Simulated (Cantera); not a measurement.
Source: NASA polynomial tables (part measured, part estimated), evaluated in Cantera. Values are per mole of reaction as written; species without (g) are pure solids or liquids, kept so even where they would boil at 1 bar.

B2O3(g) → O3(g) + 2 B

| T (K) | ΔH° (kJ) | ΔS° (J/K) | ΔG° (kJ) | log10 K |
|---|---|---|---|---|
| 2575 | … | … | … | … |
| 2675 | 1118.4 | 33.6 | 1028.6 | -20.08 |
| 2775 | … | … | … | … |
| 2875 | … | … | … | … |
| 2975 | … | … | … | … |

Q: Fill in the missing entries.

A: 
- 2575, ΔH° (kJ): 1114.3
- 2575, ΔS° (J/K): 32.0
- 2575, ΔG° (kJ): 1031.9
- 2575, log10 K: -20.93
- 2775, ΔH° (kJ): 1122.6
- 2775, ΔS° (J/K): 35.1
- 2775, ΔG° (kJ): 1025.2
- 2775, log10 K: -19.30
- 2875, ΔH° (kJ): 1127.0
- 2875, ΔS° (J/K): 36.7
- 2875, ΔG° (kJ): 1021.6
- 2875, log10 K: -18.56
- 2975, ΔH° (kJ): 1131.6
- 2975, ΔS° (J/K): 38.3
- 2975, ΔG° (kJ): 1017.8
- 2975, log10 K: -17.87
